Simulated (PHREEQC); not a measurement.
PHREEQC input (Pitzer model, pitzer.dat):

```
SOLUTION 1
  temp 49
  units mmol/kgw
  pH 7 charge
  Cl 1.96
  Mg 0.98
  C(4) 1
  Na 2
END
```

Output (species under 1e-10 mol/kgw left out):

```
Initial solution 1.

-----------------------------Solution composition------------------------------

	Elements           Molality       Moles

	C(4)              1.000e-03   1.000e-03
	Cl                1.960e-03   1.960e-03
	Mg                9.800e-04   9.800e-04
	Na                2.000e-03   2.000e-03

----------------------------Description of solution----------------------------

                                       pH  =   9.904      Charge balance
                                       pe  =   4.000
    Specific Conductance (µS/cm,  49°C)  = 733
                        Density (g/cm³)  =   0.98866
                               Volume (L)  =   1.01168
                        Activity of water  =   1.000
                 Ionic strength (mol/kgw)  =   4.680e-03
                       Mass of water (kg)  =   1.000e+00
                 Total alkalinity (eq/kg)  =   2.000e-03
                       Total CO2 (mol/kg)  =   1.000e-03
                       Temperature (°C)  =  49.00
                  Electrical balance (eq)  =  -5.427e-15
 Percent error, 100*(Cat-|An|)/(Cat+|An|)  =  -0.00
                               Iterations  =  15
                         Gamma iterations  =   3
                      Osmotic coefficient  =   0.96319
                         Density of water  =   0.98848
                                  Total H  = 1.110134e+02
                                  Total O  = 5.550972e+01

----------------------------Distribution of species----------------------------

                                                    MacInnes  MacInnes
                                MacInnes       Log       Log       Log    mole V
   Species          Molality    Activity  Molality  Activity     Gamma  cm³/mol

   OH-             4.477e-04   4.131e-04    -3.349    -3.384    -0.035     -3.74
   H+              1.350e-10   1.248e-10    -9.870    -9.904    -0.034      0.00
   H2O             5.551e+01   9.999e-01     1.744    -0.000     0.000     18.23
C(4)          1.000e-03
   HCO3-           4.995e-04   4.687e-04    -3.301    -3.329    -0.028     25.81
   CO3-2           3.362e-04   2.432e-04    -3.473    -3.614    -0.141     -2.69
   MgCO3           1.642e-04   1.642e-04    -3.785    -3.785     0.000    -17.10
   CO2             1.103e-07   1.104e-07    -6.957    -6.957     0.000     35.61
Cl            1.960e-03
   Cl-             1.960e-03   1.815e-03    -2.708    -2.741    -0.033     18.29
Mg            9.800e-04
   Mg+2            7.638e-04   5.579e-04    -3.117    -3.253    -0.136    -22.59
   MgCO3           1.642e-04   1.642e-04    -3.785    -3.785     0.000    -17.10
   MgOH+           5.202e-05   4.824e-05    -4.284    -4.317    -0.033     (0)
Na            2.000e-03
   Na+             2.000e-03   1.857e-03    -2.699    -2.731    -0.032     -0.50

------------------------------Saturation indices-------------------------------

  Phase               SI** log IAP   log K(322 K,   1 atm)

  Bischofite      -13.03     -8.74    4.30  MgCl2:6H2O
  Brucite           0.59    -10.02  -10.62  Mg(OH)2
  CO2(g)           -5.25     -6.96   -1.70  CO2
  H2O(g)           -0.94     -0.00    0.94  H2O
  Halite           -7.09     -5.47    1.62  NaCl
  Magnesite         1.05     -6.87   -7.91  MgCO3
  MgCl2_2H2O      -21.44     -8.74   12.71  MgCl2:2H2O
  MgCl2_4H2O      -15.23     -8.74    6.50  MgCl2:4H2O
  Nahcolite        -5.51    -16.25  -10.74  NaHCO3
  Natron           -8.25     -9.08   -0.82  Na2CO3:10H2O
  Trona           -13.94    -25.33  -11.38  Na3H(CO3)2:2H2O

**For a gas, SI = log10(fugacity). Fugacity = pressure * phi / 1 atm.
  For ideal gases, phi = 1.
```

This is a speciation only: nothing precipitates in the calculation. Saturation is exceeded, for instance for Magnesite (slow to form); the values hold only as long as no solid forms. At this temperature some constants are extrapolated from 25 °C, and those without enthalpy data are left unchanged. Rows of some solids may be left out of the saturation table. The pe isn't typed and stays at its default of 4, so the indices of metals, sulfur and redox gases mean little. Solids whose constants lack an enthalpy keep their 25 °C log K in the table.
